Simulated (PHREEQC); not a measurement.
Part of a PHREEQC output (ion-association model, phreeqc.dat) (species under 1e-09 mol/kgw left out):

```
Initial solution 1.

-----------------------------Solution composition------------------------------

	Elements           Molality       Moles

	C(4)              2.800e-01   2.800e-01
	K                 2.800e-01   2.800e-01
	Na                4.200e-01   4.200e-01
	P                 2.100e-01   2.100e-01

----------------------------Description of solution----------------------------

                                       pH  =   8.030      Charge balance
                                       pe  =   4.000
    Specific Conductance (µS/cm,  25°C)  = 40193
                        Density (g/cm³)  =   1.04022
                               Volume (L)  =   1.01689
                        Activity of water  =   0.981
                 Ionic strength (mol/kgw)  =   8.060e-01
                       Mass of water (kg)  =   1.000e+00
                 Total alkalinity (eq/kg)  =   4.900e-01
                       Total CO2 (mol/kg)  =   2.800e-01
                       Temperature (°C)  =  25.00
                  Electrical balance (eq)  =  -1.181e-15
 Percent error, 100*(Cat-|An|)/(Cat+|An|)  =  -0.00
                               Iterations  =   8
                                  Total H  = 1.114966e+02
                                  Total O  = 5.718330e+01

----------------------------Distribution of species----------------------------

                                               Log       Log       Log    mole V
   Species          Molality    Activity  Molality  Activity     Gamma  cm³/mol

   OH-             1.787e-06   1.063e-06    -5.748    -5.973    -0.225     -2.41
   H+              1.246e-08   9.336e-09    -7.905    -8.030    -0.125      0.00
   H2O             5.551e+01   9.809e-01     1.744    -0.008     0.000     18.07
C(4)          2.800e-01
   HCO3-           2.469e-01   1.644e-01    -0.607    -0.784    -0.177     27.35
   NaHCO3          2.053e-02   2.472e-02    -1.688    -1.607     0.081      1.80
   NaCO3-          5.395e-03   4.112e-03    -2.268    -2.386    -0.118      3.57
   CO3-2           4.202e-03   8.260e-04    -2.377    -3.083    -0.706     -1.62
   CO2             2.923e-03   3.519e-03    -2.534    -2.454     0.081     34.43
   (CO2)2          1.888e-07   2.273e-07    -6.724    -6.643     0.081     68.87
K             2.800e-01
   K+              2.657e-01   1.626e-01    -0.576    -0.789    -0.213      9.74
   KHPO4-          1.431e-02   9.531e-03    -1.844    -2.021    -0.177     39.84
Na            4.200e-01
   Na+             3.705e-01   2.674e-01    -0.431    -0.573    -0.142     -0.42
   NaHPO4-         2.353e-02   1.567e-02    -1.628    -1.805    -0.177     90.77
   NaHCO3          2.053e-02   2.472e-02    -1.688    -1.607     0.081      1.80
   NaCO3-          5.395e-03   4.112e-03    -2.268    -2.386    -0.118      3.57
P             2.100e-01
   HPO4-2          1.653e-01   3.006e-02    -0.782    -1.522    -0.740      9.98
   NaHPO4-         2.353e-02   1.567e-02    -1.628    -1.805    -0.177     90.77
   KHPO4-          1.431e-02   9.531e-03    -1.844    -2.021    -0.177     39.84
   H2PO4-          6.788e-03   4.520e-03    -2.168    -2.345    -0.177     34.94
   PO4-3           1.128e-04   1.452e-06    -3.948    -5.838    -1.891    -16.68
   H3PO4           5.161e-09   6.213e-09    -8.287    -8.207     0.081     47.41

------------------------------Saturation indices-------------------------------

  Phase               SI** log IAP   log K(298 K,   1 atm)

  CO2(g)           -0.99     -2.45   -1.47  CO2
  H2(g)           -24.11    -27.21   -3.10  H2
  H2O(g)           -1.51     -0.01    1.50  H2O
  O2(g)           -35.09    -37.98   -2.89  O2

**For a gas, SI = log10(fugacity). Fugacity = pressure * phi / 1 atm.
  For ideal gases, phi = 1.
```

Q: What share of the C does its main species hold, and what mean charge does dissolved C carry?

A: HCO3- holds 88 % of the C; over all its species the charge per C is -0.93.

Precipitation was switched off in this run. Ionic strength above about 0.7 mol/kgw puts this run outside the model's range. Species that the database lacks are ignored. Rows of some solids may be left out of the saturation table. The pe isn't typed and stays at its default of 4, so the indices of metals, sulfur and redox gases mean little. The printed conductance leaves out ions that have no diffusion coefficient in the database.
